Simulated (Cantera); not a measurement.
A freely propagating, adiabatic, planar premixed flame of 6.58 % CH₄, 0.493 % H₂, 20.6 % O₂, 72.3 % N₂, equivalence ratio 0.65, unburnt at 475 K and 1.01 bar; mixture-averaged transport, grid criteria slope 0.08 and curve 0.16, no radiation.

Computed with Cantera and GRI-Mech 3.0 (53 species, 325 reactions). Burning velocities carry a grid error of a few per cent, more on coarse grids.

x: mole fraction of selected species; z is measured from the peak of heat release.

```json
[
 {"z (mm)": "-1.42", "T (K)": "475", "u (m/s)": "0.522", "x CH₄": "0.0657", "x H₂": "0.00510", "x O₂": "0.206", "x CH₂CO": "<1e-8", "x H₂O₂": "3.69e-8", "x O": "<1e-8"},
 {"z (mm)": "-0.947", "T (K)": "478", "u (m/s)": "0.526", "x CH₄": "0.0655", "x H₂": "0.00536", "x O₂": "0.206", "x CH₂CO": "<1e-8", "x H₂O₂": "4.00e-7", "x O": "<1e-8"},
 {"z (mm)": "-0.710", "T (K)": "489", "u (m/s)": "0.538", "x CH₄": "0.0648", "x H₂": "0.00567", "x O₂": "0.205", "x CH₂CO": "…", "x H₂O₂": "…", "x O": "<1e-8"},
 {"z (mm)": "-0.474", "T (K)": "551", "u (m/s)": "0.608", "x CH₄": "0.0613", "x H₂": "0.00624", "x O₂": "0.200", "x CH₂CO": "7.14e-7", "x H₂O₂": "9.27e-6", "x O": "1.76e-8"},
 {"z (mm)": "-0.237", "T (K)": "873", "u (m/s)": "0.969", "x CH₄": "0.0434", "x H₂": "0.00712", "x O₂": "0.174", "x CH₂CO": "1.00e-5", "x H₂O₂": "2.86e-5", "x O": "4.35e-6"},
 {"z (mm)": "-0.118", "T (K)": "1206", "u (m/s)": "1.34", "x CH₄": "0.0245", "x H₂": "0.00750", "x O₂": "0.143", "x CH₂CO": "3.22e-5", "x H₂O₂": "2.19e-5", "x O": "7.41e-5"},
 {"z (mm)": "0", "T (K)": "1536", "u (m/s)": "1.72", "x CH₄": "0.00599", "x H₂": "0.00663", "x O₂": "0.106", "x CH₂CO": "4.03e-5", "x H₂O₂": "2.14e-6", "x O": "0.000817"},
 {"z (mm)": "0.118", "T (K)": "1681", "u (m/s)": "1.87", "x CH₄": "0.000420", "x H₂": "0.00420", "x O₂": "0.0861", "x CH₂CO": "6.15e-6", "x H₂O₂": "6.51e-7", "x O": "0.00282"},
 {"z (mm)": "0.237", "T (K)": "1737", "u (m/s)": "1.93", "x CH₄": "1.77e-5", "x H₂": "0.00304", "x O₂": "0.0795", "x CH₂CO": "3.03e-7", "x H₂O₂": "5.34e-7", "x O": "0.00351"},
 {"z (mm)": "0.474", "T (K)": "1804", "u (m/s)": "1.99", "x CH₄": "3.95e-8", "x H₂": "0.00238", "x O₂": "0.0754", "x CH₂CO": "<1e-8", "x H₂O₂": "3.88e-7", "x O": "0.00304"},
 {"z (mm)": "0.947", "T (K)": "1871", "u (m/s)": "2.06", "x CH₄": "<1e-8", "x H₂": "…", "x O₂": "0.0732", "x CH₂CO": "<1e-8", "x H₂O₂": "…", "x O": "…"},
 {"z (mm)": "1.89", "T (K)": "1917", "u (m/s)": "2.11", "x CH₄": "<1e-8", "x H₂": "0.000690", "x O₂": "0.0724", "x CH₂CO": "<1e-8", "x H₂O₂": "1.41e-7", "x O": "0.000831"},
 {"z (mm)": "3.79", "T (K)": "1940", "u (m/s)": "2.13", "x CH₄": "<1e-8", "x H₂": "0.000261", "x O₂": "0.0722", "x CH₂CO": "<1e-8", "x H₂O₂": "8.21e-8", "x O": "0.000313"}
]
```

Task: What belongs in the gaps?

Result: 
- -0.710, x CH₂CO: 6.14e-8
- -0.710, x H₂O₂: 1.73e-6
- 0.947, x H₂: 0.00151
- 0.947, x H₂O₂: 2.45e-7
- 0.947, x O: 0.00187
